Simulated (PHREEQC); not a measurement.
Predominance of Ca at 10 °C: total Ca 2e-06 mol/kgw, in an inert sodium salt; pH is set by adding NaOH or an inert acid, and the ionic strength runs from 0.010 to 0.51 mol/kgw over the map. No CO2 enters from the air. The second axis is log10 of total P in mol/kgw; Ca is present as Ca, under 0.21 atm of O2. The run lets Portlandite, Hydroxyapatite precipitate or redissolve, and no other solid.  Each point names the form that holds most of the Ca.

All values are PHREEQC results (ion-association model, wateq4f.dat), not measurements.

```
log total P | pH from 4 to 13 in steps of 0.75
  -1.2 | 1111444222222
 -1.62 | 1111144222222
 -2.03 | 1111111222222
 -2.45 | 1111111222222
 -2.87 | 1111111122222
 -3.28 | 1111111122222
  -3.7 | 1111111112222
 -4.12 | 1111111112223
 -4.53 | 1111111111333
 -4.95 | 1111111111333
 -5.37 | 1111111111133
 -5.78 | 1111111111111
  -6.2 | 1111111111111
```

Key: 1 = Ca+2, 2 = CaPO4-, 3 = Hydroxyapatite (solid), 4 = CaHPO4 (aq).

Phases and species missing from the database can't appear, and slow reactions may keep a real system off this map. H3PO4, which wateq4f.dat lacks, is added to it with the constant of phreeqc.dat. Away from 25 °C the constants follow the database's enthalpies or fits; those with neither stay at their 25 °C values.
